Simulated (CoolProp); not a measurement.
A single-stage vapour-compression cycle with the fluid: evaporating at 250.15 K (dew point), condensing at 313.15 K (bubble point), superheat 5 K, subcooling 8 K, compressor efficiency 0.6, no pressure losses. The same conditions are run with several fluids, on thermodynamics alone (safety and materials aside).

The numbers come from the reference Helmholtz-energy equation of state of each fluid (R236FA: Pan 2012; CH2F2 (R32): Tillner-Roth 1997; 1-butene: Lemmon 2005; R407C: Lemmon 2003; cis-2-butene: Lemmon 2005; propane: Lemmon 2009) in CoolProp. Blends and air are pseudo-pure fits.

| fluid | cooling COP | pressure ratio | discharge temperature (K) | refrigerating effect (kJ/kg) | volumetric capacity (kJ/m³) |
|---|---|---|---|---|---|
| R236FA | 1.83 | 11.6 | 334.1 | 107 | 296 |
| CH2F2 (R32) | 1.79 | 6.85 | 424.0 | 255 | 2480 |
| 1-butene | 1.96 | 9.10 | 357.1 | 292 | 398 |
| R407C | 1.63 | 9.25 | 379.6 | 154 | 1260 |
| cis-2-butene | 2.00 | 10.5 | 368.7 | 326 | 282 |
| propane | 1.84 | 6.25 | 354.6 | 272 | 1320 |
